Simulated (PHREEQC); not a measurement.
Part of a PHREEQC output (ion-association model, wateq4f.dat) (species under 1e-09 mol/kgw left out):

```
Initial solution 1.

-----------------------------Solution composition------------------------------

	Elements           Molality       Moles

	Cl                1.100e-04   1.100e-04
	Na                6.410e-03   6.410e-03
	Ni                8.300e-03   8.300e-03
	P                 6.300e-03   6.300e-03
	S(6)              8.300e-03   8.300e-03

----------------------------Description of solution----------------------------

                                       pH  =   4.779      Charge balance
                                       pe  =   4.000
                        Activity of water  =   1.000
                 Ionic strength (mol/kgw)  =   3.136e-02
                       Mass of water (kg)  =   1.000e+00
                 Total alkalinity (eq/kg)  =  -1.830e-14
                       Temperature (°C)  =  25.00
                  Electrical balance (eq)  =   7.634e-14
 Percent error, 100*(Cat-|An|)/(Cat+|An|)  =   0.00
                               Iterations  =   9
                                  Total H  = 1.110250e+02
                                  Total O  = 5.556462e+01

----------------------------Distribution of species----------------------------

                                               Log       Log       Log    mole V
   Species          Molality    Activity  Molality  Activity     Gamma  cm³/mol

   H+              1.907e-05   1.664e-05    -4.720    -4.779    -0.059      0.00
   H2O             5.551e+01   9.995e-01     1.744    -0.000     0.000     18.07
Cl            1.100e-04
   Cl-             1.091e-04   9.190e-05    -3.962    -4.037    -0.075     (0)
   NiCl+           8.815e-07   7.469e-07    -6.055    -6.127    -0.072     (0)
Na            6.410e-03
   Na+             6.308e-03   5.358e-03    -2.200    -2.271    -0.071     (0)
   NaSO4-          1.016e-04   8.670e-05    -3.993    -4.062    -0.069     (0)
   NaHPO4-         2.436e-07   2.080e-07    -6.613    -6.682    -0.069     (0)
Ni            8.300e-03
   Ni+2            6.276e-03   3.236e-03    -2.202    -2.490    -0.288     (0)
   NiSO4           2.022e-03   2.037e-03    -2.694    -2.691     0.003     (0)
   NiCl+           8.815e-07   7.469e-07    -6.055    -6.127    -0.072     (0)
   Ni(SO4)2-2      6.851e-07   3.532e-07    -6.164    -6.452    -0.288     (0)
   NiOH+           3.167e-08   2.683e-08    -7.499    -7.571    -0.072     (0)
P             6.300e-03
   H2PO4-          6.249e-03   5.334e-03    -2.204    -2.273    -0.069     (0)
   HPO4-2          3.792e-05   1.991e-05    -4.421    -4.701    -0.280     (0)
   H3PO4           1.297e-05   1.307e-05    -4.887    -4.884     0.003     (0)
   NaHPO4-         2.436e-07   2.080e-07    -6.613    -6.682    -0.069     (0)
S(6)          8.300e-03
   SO4-2           6.169e-03   3.229e-03    -2.210    -2.491    -0.281     (0)
   NiSO4           2.022e-03   2.037e-03    -2.694    -2.691     0.003     (0)
   NaSO4-          1.016e-04   8.670e-05    -3.993    -4.062    -0.069     (0)
   HSO4-           6.158e-06   5.222e-06    -5.211    -5.282    -0.072     (0)
   Ni(SO4)2-2      6.851e-07   3.532e-07    -6.164    -6.452    -0.288     (0)

------------------------------Saturation indices-------------------------------

  Phase               SI** log IAP   log K(298 K,   1 atm)

  Bunsenite        -5.38      7.07   12.45  NiO
  H2(g)           -17.56    -20.71   -3.15  H2
  H2O(g)           -1.51     -0.00    1.51  H2O
  Halite           -7.89     -6.31    1.58  NaCl
  Mirabilite       -5.92     -7.04   -1.11  Na2SO4:10H2O
  Morenosite       -2.62     -4.98   -2.36  NiSO4:7H2O
  Ni(OH)2          -3.73      7.07   10.80  Ni(OH)2
  Ni3(PO4)2        -0.71    -32.01  -31.30  Ni3(PO4)2
  Ni4(OH)6SO4     -15.78     16.22   32.00  Ni4(OH)6SO4
  O2(g)           -48.07    -50.96   -2.89  O2
  Retgersite       -2.94     -4.98   -2.04  NiSO4:6H2O
  Thenardite       -6.85     -7.03   -0.18  Na2SO4

**For a gas, SI = log10(fugacity). Fugacity = pressure * phi / 1 atm.
  For ideal gases, phi = 1.
```

**Question.** What share of the Ni does its main species hold, and what mean charge does dissolved Ni carry?

**Answer.** Ni+2 holds 76 % of the Ni; over all its species the charge per Ni is 1.51.

Precipitation was switched off in this run. Complexes and solids missing from the database can't appear. H3PO4, which wateq4f.dat lacks, is added to it with the constant of phreeqc.dat. The database has no phosphate complexes of Ni. Rows of some solids may be left out of the saturation table. The pe isn't typed and stays at its default of 4, so the indices of metals, sulfur and redox gases mean little.
